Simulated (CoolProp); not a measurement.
A single-stage vapour-compression cycle with the fluid: evaporating at 304.15 K (dew point), condensing at 349.15 K (bubble point), superheat 2 K, subcooling 0 K, compressor efficiency 0.8, no pressure losses. The same conditions are run with several fluids, on thermodynamics alone (safety and materials aside).

The numbers come from the reference Helmholtz-energy equation of state of each fluid (R245ca: Zhou 2016; R124: de Vries 1995; ammonia: Gao 2020; R236EA: Rui 2013; R1234ze(E): Thol 2016; n-perfluorobutane: Gao 2022) in CoolProp.

| fluid | cooling COP | pressure ratio | discharge temperature (K) | refrigerating effect (kJ/kg) | volumetric capacity (kJ/m³) |
|---|---|---|---|---|---|
| R245ca | 4.29 | 4.09 | 349.2 | 138 | 958 |
| R124 | 3.89 | 3.15 | 352.1 | 89.6 | 2500 |
| ammonia | 4.32 | 3.16 | 411.1 | 915 | 8430 |
| R236EA | 3.95 | 3.60 | 349.1 | 94.8 | 1560 |
| R1234ze(E) | 3.68 | 3.09 | 353.6 | 96.0 | 2980 |
| n-perfluorobutane | 2.71 | 3.27 | 349.2 | 33.1 | 1120 |

The compression ends wet for: R245ca; R236EA; n-perfluorobutane.
